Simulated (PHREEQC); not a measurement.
PHREEQC input (ion-association model, wateq4f.dat):

```
SOLUTION_MASTER_SPECIES
  Tma  Tma+  0  Tma  74.145  # tetramethylammonium, taken as a free cation
SOLUTION_SPECIES
  Tma+ = Tma+
    -log_k 0
    -gamma 4.0 0
  PO4-3 + 3H+ = H3PO4  # constants of phreeqc.dat
    -log_k 21.721
    -delta_h -10.1 kJ
SOLUTION 1
  temp 25
  units mol/kgw
  pH 7 charge
  F 0.01112
  Tma 0.00012
SOLUTION 2
  temp 25
  units mol/kgw
  pH 7 charge
  P 0.29
  K 0.29
  F 0.0039
  Na 0.0039
END
SELECTED_OUTPUT 1
  -reset false
  -pH true
  -pe true
  -ionic_strength true
  -water true
  -totals F K Na P Tma
  -molalities H+ F- K+ Na+ PO4-3 HPO4-2 H2PO4- NaHPO4- KHPO4- O2
    OH- HF HF2- H2F2 NaF Tma+ H3PO4
PRINT
  -reset false
MIX 1
  1 1
  2 0
EQUILIBRIUM_PHASES 1
  O2(g) -0.68 10
END
# ... the last block is repeated for the other 10 points of share of solution B
```

Selected output (columns that matter, 11 of 11 rows; share of solution B added in front):

```
share of solution B	pH	mu	F	K	Na	P	Tma	m_H+	m_F-	m_K+	m_Na+	m_H2PO4-	m_OH-	m_HF
0	2.6354	0.0025582	0.01112	0	0	0	0.00012	0.0024382	0.0024806	0	0	0	4.5722e-12	0.0081389
0.1	3.0209	0.030591	0.010398	0.029	0.00039	0.029	0.000108	0.0010911	0.0045749	0.029	0.00038927	0.025911	1.245e-11	0.0054718
0.2	3.2112	0.05961	0.009676	0.058	0.00078	0.058	9.6e-05	0.00072624	0.005456	0.058	0.00077843	0.054039	2.0324e-11	0.0039669
0.3	3.3575	0.088803	0.008954	0.087	0.00117	0.087	8.4e-05	0.00052887	0.0058597	0.086998	0.0011676	0.082803	2.9496e-11	0.0029131
0.4	3.4881	0.11807	0.008232	0.116	0.00156	0.116	7.2e-05	0.00039701	0.0059805	0.116	0.0015569	0.11189	4.0967e-11	0.0021242
0.5	3.6154	0.14738	0.00751	0.145	0.00195	0.145	6e-05	0.00029947	0.0059048	0.14499	0.0019463	0.14118	5.6163e-11	0.001518
0.6	3.7469	0.17674	0.006788	0.174	0.00234	0.174	4.8e-05	0.00022319	0.0056803	0.17399	0.0023359	0.17059	7.7497e-11	0.0010501
0.7	3.8893	0.20614	0.006066	0.203	0.00273	0.203	3.6e-05	0.00016202	0.0053357	0.20297	0.0027254	0.20003	1.0935e-10	0.00069367
0.8	4.0474	0.23562	0.005344	0.232	0.00312	0.232	2.4e-05	0.00011332	0.0048896	0.23195	0.0031151	0.22942	1.5967e-10	0.00043199
0.9	4.2188	0.26522	0.004622	0.261	0.00351	0.261	1.2e-05	7.6784e-05	0.0043546	0.26091	0.0035046	0.25861	2.4009e-10	0.00025387
1	4.3856	0.29499	0.0039	0.29	0.0039	0.29	0	5.2563e-05	0.0037457	0.28983	0.0038938	0.28745	3.5666e-10	0.00014585
```

(CH3)4N+ isn't in the database: it is added as a free cation with an ion size of 4 Å. H3PO4, which wateq4f.dat lacks, is added to it with the constant of phreeqc.dat.
